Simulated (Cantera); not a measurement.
Stirred combustor or abatement burner

A perfectly stirred reactor is fed with 4.42 % C₂H₆, 20.1 % O₂, 75.5 % N₂, equivalence ratio 0.77, at 3.30 bar; it is adiabatic with a 473 K inlet, and is followed from long to short residence time, starting on the burning branch (τ in s: 0.037, 0.015, 0.0061, 0.0025, 0.00099, 0.0004, 0.00016, 6.5e-05, 2.6e-05, 1.1e-05, 4.2e-06).

Cantera simulation using GRI-Mech 3.0 (53 species, 325 reactions); the numbers are that mechanism's predictions, not measurements.

| τ (s) | T (K) | x C₂H₆ | x O₂ | x C₂H | x C₂H₄ | x CH₂O |
|---|---|---|---|---|---|---|
| 0.037 | 2114 | 4.10e-7 | 0.0451 | 4.51e-9 | 1.24e-6 | 4.26e-7 |
| 0.015 | 2108 | 9.30e-7 | 0.0453 | 9.84e-9 | 2.73e-6 | 8.71e-7 |
| 0.0061 | 2097 | 2.01e-6 | 0.0457 | 1.95e-8 | 5.56e-6 | 1.65e-6 |
| 0.0025 | 2079 | 4.16e-6 | 0.0464 | 3.44e-8 | 1.03e-5 | 3.07e-6 |
| 0.00099 | 2049 | 8.70e-6 | 0.0475 | 5.45e-8 | 1.78e-5 | 6.10e-6 |
| 0.00040 | 2007 | 1.81e-5 | 0.0492 | 7.51e-8 | 2.82e-5 | 1.27e-5 |
| 0.00016 | 1948 | 3.98e-5 | 0.0521 | 9.34e-8 | 4.43e-5 | 2.86e-5 |
| 6.5e-5 | 1864 | 0.000101 | 0.0575 | 1.11e-7 | 8.02e-5 | 7.08e-5 |
| 2.6e-5 | 473 | 0.0442 | 0.201 | <1e-12 | <1e-12 | <1e-12 |
| 1.1e-5 | 473 | 0.0442 | 0.201 | <1e-12 | <1e-12 | <1e-12 |
| 4.2e-6 | 473 | 0.0442 | 0.201 | <1e-12 | <1e-12 | <1e-12 |
x: mole fraction; the columns are a selection and need not sum to one.
